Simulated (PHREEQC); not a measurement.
PHREEQC input (ion-association model, phreeqc.dat):

```
SOLUTION 1
  temp 25
  units mmol/kgw
  pH 7 charge
  F 35.22
  N(-3) 11.95
  Si 5.5
  B 0.08
  S(6) 3.05
END
```

Output (species under 1e-12 mol/kgw left out):

```
Initial solution 1.

-----------------------------Solution composition------------------------------

	Elements           Molality       Moles

	B                 8.000e-05   8.000e-05
	F                 3.522e-02   3.522e-02
	N(-3)             1.195e-02   1.195e-02
	S(6)              3.050e-03   3.050e-03
	Si                5.500e-03   5.500e-03

----------------------------Description of solution----------------------------

                                       pH  =   2.389      Charge balance
                                       pe  =   4.000
    Specific Conductance (µS/cm,  25°C)  = 2603
                        Density (g/cm³)  =   0.99785
                               Volume (L)  =   1.00352
                        Activity of water  =   1.000
                 Ionic strength (mol/kgw)  =   2.386e-02
                       Mass of water (kg)  =   1.000e+00
                 Total alkalinity (eq/kg)  =  -2.937e-02
                       Temperature (°C)  =  25.00
                  Electrical balance (eq)  =   1.719e-12
 Percent error, 100*(Cat-|An|)/(Cat+|An|)  =   0.00
                               Iterations  =   9
                                  Total H  = 1.110700e+02
                                  Total O  = 5.551975e+01

----------------------------Distribution of species----------------------------

                                               Log       Log       Log    mole V
   Species          Molality    Activity  Molality  Activity     Gamma  cm³/mol

   H+              4.628e-03   4.086e-03    -2.335    -2.389    -0.054      0.00
   OH-             2.888e-12   2.476e-12   -11.539   -11.606    -0.067     -3.97
   H2O             5.551e+01   9.995e-01     1.744    -0.000     0.000     18.07
B             8.000e-05
   BF4-            4.024e-05   3.468e-05    -4.395    -4.460    -0.065     (0)
   H3BO3           3.329e-05   3.347e-05    -4.478    -4.475     0.002     39.23
   BF3OH-          4.550e-06   3.921e-06    -5.342    -5.407    -0.065     (0)
   BF2(OH)2-       1.911e-06   1.647e-06    -5.719    -5.783    -0.065     (0)
   BF(OH)3-        8.213e-09   7.078e-09    -8.086    -8.150    -0.065     (0)
   H2BO3-          5.470e-12   4.714e-12   -11.262   -11.327    -0.065     (0)
F             3.522e-02
   SiF6-2          5.195e-03   2.912e-03    -2.284    -2.536    -0.251     43.03
   HF              3.237e-03   3.255e-03    -2.490    -2.487     0.002     12.50
   F-              6.196e-04   5.312e-04    -3.208    -3.275    -0.067     -1.20
   BF4-            4.024e-05   3.468e-05    -4.395    -4.460    -0.065     (0)
   HF2-            7.697e-06   6.634e-06    -5.114    -5.178    -0.065     22.18
   BF3OH-          4.550e-06   3.921e-06    -5.342    -5.407    -0.065     (0)
   BF2(OH)2-       1.911e-06   1.647e-06    -5.719    -5.783    -0.065     (0)
   BF(OH)3-        8.213e-09   7.078e-09    -8.086    -8.150    -0.065     (0)
N(-3)         1.195e-02
   NH4+            1.176e-02   1.001e-02    -1.930    -2.000    -0.070     18.06
   NH4SO4-         1.903e-04   1.640e-04    -3.721    -3.785    -0.065     37.78
   NH3             1.389e-09   1.396e-09    -8.857    -8.855     0.002     24.42
S(6)          3.050e-03
   SO4-2           2.273e-03   1.272e-03    -2.643    -2.896    -0.252     14.98
   HSO4-           5.862e-04   5.052e-04    -3.232    -3.297    -0.065     40.39
   NH4SO4-         1.903e-04   1.640e-04    -3.721    -3.785    -0.065     37.78
Si            5.500e-03
   SiF6-2          5.195e-03   2.912e-03    -2.284    -2.536    -0.251     43.03
   H4SiO4          3.051e-04   3.068e-04    -3.516    -3.513     0.002     52.08
   H3SiO4-         1.287e-11   1.107e-11   -10.890   -10.956    -0.065     28.09

------------------------------Saturation indices-------------------------------

  Phase               SI** log IAP   log K(298 K,   1 atm)

  Chalcedony        0.04     -3.51   -3.55  SiO2
  H2(g)           -12.83    -15.93   -3.10  H2
  H2O(g)           -1.50     -0.00    1.50  H2O
  NH3(g)          -10.65     -8.86    1.80  NH3
  O2(g)           -57.63    -60.53   -2.89  O2
  Quartz            0.47     -3.51   -3.98  SiO2
  SiO2(a)          -0.80     -3.51   -2.71  SiO2

**For a gas, SI = log10(fugacity). Fugacity = pressure * phi / 1 atm.
  For ideal gases, phi = 1.
```

This is a speciation only: nothing precipitates in the calculation. Saturation is exceeded, for instance for Quartz (slow to form); the values hold only as long as no solid forms. SiF6-2 is the database's only silicon fluoride. Real BF4- forms and hydrolyses slowly; the run takes it at equilibrium. Rows of some solids may be left out of the saturation table. The pe isn't typed and stays at its default of 4, so the indices of metals, sulfur and redox gases mean little. The printed conductance leaves out ions that have no diffusion coefficient in the database.
